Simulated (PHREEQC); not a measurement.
PHREEQC input (ion-association model, wateq4f.dat):

```
SOLUTION_MASTER_SPECIES
  An  An-  0  An  62.0  # stands for a non-complexing anion
SOLUTION_SPECIES
  An- = An-
    -log_k 0
    -gamma 3.0 0
PHASES
  Fix_H+
    H+ = H+
    -log_k 0
SOLUTION 1
  temp 25
  units mmol/kgw
  pH 7 charge
  S(6) 0.017
  Cu(2) 0.0082
  Ag 0.0176
  Na 50
  An 50
END
SELECTED_OUTPUT 1
  -reset false
  -pH true
  -pe true
  -ionic_strength true
  -water true
  -totals Ag Cu Na S Cu(1) Cu(2) S(-2) S(6)
  -molalities Hfo_wOH Hfo_wOH2+ Hfo_wO- Hfo_sOH Hfo_sOH2+ Hfo_sO- Hfo_sOAg Hfo_wOAg Hfo_sOCu+ Hfo_wOCu+
    Hfo_wSO4- Hfo_wOHSO4-2
  -saturation_indices Tenorite Brochantite Antlerite Ag2O Ag2SO4 Mirabilite Chalcanthite
USER_PUNCH 1
  -headings sigma psi
  10 PUNCH EDL("sigma", "Hfo"), EDL("psi", "Hfo")
PRINT
  -reset false
USE solution 1
SURFACE 1
  Hfo_wOH 0.00137079 600 0.61
  Hfo_sOH 3.42697e-05
EQUILIBRIUM_PHASES 1
  Fix_H+ -3 HAn 10
    -force_equality true
  O2(g) -0.68 10
END
# ... the last block is repeated for the other 16 points of pH, with NaOH or the acid as the point needs
```

Selected output (columns that matter, 15 of 17 rows; pH added in front):

```
pH	mu	Ag	Cu	Na	S	m_Hfo_wOH	si_Tenorite	si_Brochantite	si_Antlerite	si_Ag2O	si_Mirabilite	si_Chalcanthite	sigma	psi
3	0.051877	1.76e-05	8.1938e-06	0.05	2.1463e-08	4.5846e-05	-7.028	-27.05	-20.591	-16.263	-9.743	-10.847	0.34878	0.16769
3.38	0.051165	1.7598e-05	8.1657e-06	0.05	2.3136e-08	9.8293e-05	-6.2679	-24.723	-19.025	-15.502	-9.696	-10.801	0.33421	0.16586
3.75	0.050838	1.7593e-05	8.0281e-06	0.05	2.8753e-08	0.00018554	-5.5346	-22.43	-17.465	-14.762	-9.5954	-10.708	0.3099	0.16215
4.12	0.050651	1.7572e-05	7.428e-06	0.05	4.2081e-08	0.00030834	-4.828	-20.175	-15.917	-14.023	-9.4272	-10.573	0.27539	0.15621
4.88	0.050401	1.7327e-05	2.5725e-06	0.05	1.537e-07	0.00060359	-3.7681	-16.892	-13.693	-12.515	-8.8623	-10.469	0.19004	0.1374
5.25	0.050312	1.6889e-05	7.954e-07	0.05	3.5601e-07	0.00073096	-3.5381	-16.346	-13.377	-11.797	-8.497	-10.613	0.15076	0.12569
5.62	0.050241	1.5898e-05	2.0208e-07	0.05	9.0774e-07	0.00083427	-3.3942	-16.104	-13.279	-11.109	-8.0902	-10.803	0.11636	0.11268
6	0.050182	1.3958e-05	4.7838e-08	0.05	2.4622e-06	0.00091467	-3.2649	-15.913	-13.217	-10.462	-7.6566	-11	0.086841	0.098167
6.38	0.050136	1.1058e-05	1.1932e-08	0.05	6.0548e-06	0.00097304	-3.131	-15.746	-13.185	-9.9047	-7.2656	-11.235	0.063076	0.082719
6.75	0.050102	7.8338e-06	3.7072e-09	0.05	1.1106e-05	0.0010121	-2.9981	-15.691	-13.262	-9.4641	-7.002	-11.579	0.04465	0.066847
7.12	0.050073	4.9179e-06	1.8541e-09	0.05	1.488e-05	0.0010348	-2.877	-15.82	-13.512	-9.1285	-6.8749	-12.07	0.029718	0.049929
7.88	0.050036	1.3281e-06	1.7697e-09	0.050009	1.6873e-05	0.0010493	-2.6972	-16.566	-14.438	-8.7456	-6.82	-13.356	0.0063497	0.012314
8.25	0.050056	6.1831e-07	2.009e-09	0.050048	1.6971e-05	0.0010491	-2.6341	-17.051	-14.986	-8.6697	-6.8169	-14.03	-0.0033819	-0.006602
8.62	0.050078	2.7606e-07	2.2952e-09	0.05009	1.6993e-05	0.0010454	-2.5743	-17.552	-15.546	-8.6303	-6.8157	-14.71	-0.01352	-0.025412
9	0.050108	1.1837e-07	2.6789e-09	0.050143	1.6998e-05	0.0010366	-2.5066	-18.041	-16.104	-8.6063	-6.8148	-15.402	-0.025534	-0.044273
```

Complexes and solids missing from the database can't appear. The database's constant for dissolved Cu(OH)2 is higher than later reviews accept. The oxide is taken as insoluble; below pH 4 it would dissolve.
